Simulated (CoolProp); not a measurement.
The fluid at 298.15 K and 0.58 MPa is throttled through a valve to 0.183 MPa with no heat exchange. The same conditions are run with several fluids, on thermodynamics alone (safety and materials aside).

Model: reference Helmholtz-energy equation of state of each fluid (neopentane: Lemmon 2006; n-octane: Beckmüller 2019; dodecamethylcyclohexasiloxane (D6): Colonna 2008; n-dodecane: Lemmon 2004; isobutane: Bücker 2006), in CoolProp.

| fluid | temperature change (K) | final phase | final density (kg/m³) |
|---|---|---|---|
| neopentane | +0.1 | liquid | 584 |
| n-octane | +0.2 | liquid | 699 |
| dodecamethylcyclohexasiloxane (D6) | +0.2 | liquid | 968 |
| n-dodecane | +0.2 | liquid | 746 |
| isobutane | -20.6 | two-phase, vapour fraction 0.140 | 33.4 |
